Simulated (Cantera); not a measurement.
Input: 1 mol NF3, 0.0064 mol SO2, 0.11 mol H2, at 2225 K and 0.100 bar.

Method: chemical equilibrium by Gibbs-energy minimisation in Cantera with the NASA 1993 tables (ideal gas, pure condensed phases). Candidate condensed phases: H2O, H2SO4, S; 62 gas species. The tables' values for SOF2, SF3 are old estimates; treat these amounts as uncertain. Kinetics and transport are ignored.

Base state: F 0.792, N2 0.143, HF 0.0628, SO2 0.000763, SF2 0.000613, O2 0.000611, NO 0.000307, SOF2 0.000253 (mole fractions); condensed: gas only.

What changes in the equilibrium state with this change: SO2 from 0.0064 to 0.5 mol?


```csv
species,before,after
F,0.792,0.680
N2,0.143,0.126
SO2,0.000763,0.111
HF,0.0628,0.0558
SO3,1.91e-8,1.08e-5
SO2F2,1.75e-6,0.000187
SO,9.06e-5,0.00339
```
